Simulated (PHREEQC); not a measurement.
0.22 g of hydrous ferric oxide (600 m²/g; 0.2 weak and 0.005 strong sites per Fe, Dzombak-Morel constants, diffuse double layer) in 1 kg of water with 0.01 mol/kgw of an inert sodium salt and 0.0054 mmol/kgw NaF, at 25 °C; the pH is set by adding NaOH or the inert anion's acid. O2 is buffered at 0.21 atm. No CO2 enters from the air. Nothing may precipitate in this run.

Base run: PHREEQC, ion-association model, wateq4f.dat. Each further column changes one thing. The table gives surface charge σ (C/m²).

```json
[
 {"pH": "4", "base": "0.214", "background salt from 0.01 to 0.001 mol/kgw": "…", "oxide from 0.22 to 1.1 g/kgw": "0.219", "0.0021 mol/kgw MgCl2 added": "0.239"},
 {"pH": "4.67", "base": "0.142", "background salt from 0.01 to 0.001 mol/kgw": "0.067", "oxide from 0.22 to 1.1 g/kgw": "0.145", "0.0021 mol/kgw MgCl2 added": "…"},
 {"pH": "6", "base": "0.049", "background salt from 0.01 to 0.001 mol/kgw": "0.019", "oxide from 0.22 to 1.1 g/kgw": "0.050", "0.0021 mol/kgw MgCl2 added": "0.059"},
 {"pH": "6.67", "base": "0.025", "background salt from 0.01 to 0.001 mol/kgw": "0.009", "oxide from 0.22 to 1.1 g/kgw": "0.025", "0.0021 mol/kgw MgCl2 added": "…"},
 {"pH": "7.33", "base": "0.011", "background salt from 0.01 to 0.001 mol/kgw": "0.004", "oxide from 0.22 to 1.1 g/kgw": "0.011", "0.0021 mol/kgw MgCl2 added": "0.017"},
 {"pH": "8.67", "base": "-0.007", "background salt from 0.01 to 0.001 mol/kgw": "-0.003", "oxide from 0.22 to 1.1 g/kgw": "-0.008", "0.0021 mol/kgw MgCl2 added": "0.013"},
 {"pH": "9.33", "base": "-0.020", "background salt from 0.01 to 0.001 mol/kgw": "-0.007", "oxide from 0.22 to 1.1 g/kgw": "-0.020", "0.0021 mol/kgw MgCl2 added": "0.013"},
 {"pH": "10", "base": "-0.040", "background salt from 0.01 to 0.001 mol/kgw": "-0.016", "oxide from 0.22 to 1.1 g/kgw": "-0.041", "0.0021 mol/kgw MgCl2 added": "0.012"},
 {"pH": "11.33", "base": "-0.131", "background salt from 0.01 to 0.001 mol/kgw": "-0.086", "oxide from 0.22 to 1.1 g/kgw": "-0.132", "0.0021 mol/kgw MgCl2 added": "0.011"},
 {"pH": "12", "base": "-0.229", "background salt from 0.01 to 0.001 mol/kgw": "-0.201", "oxide from 0.22 to 1.1 g/kgw": "…", "0.0021 mol/kgw MgCl2 added": "0.009"}
]
```

**Question.** What belongs in the gaps?

**Answer.** 
- 4, background salt from 0.01 to 0.001 mol/kgw: 0.118
- 4.67, 0.0021 mol/kgw MgCl2 added: 0.163
- 6.67, 0.0021 mol/kgw MgCl2 added: 0.031
- 12, oxide from 0.22 to 1.1 g/kgw: -0.230

 In at least one series the solution becomes supersaturated in solids that the run did not let form, among them Brucite.
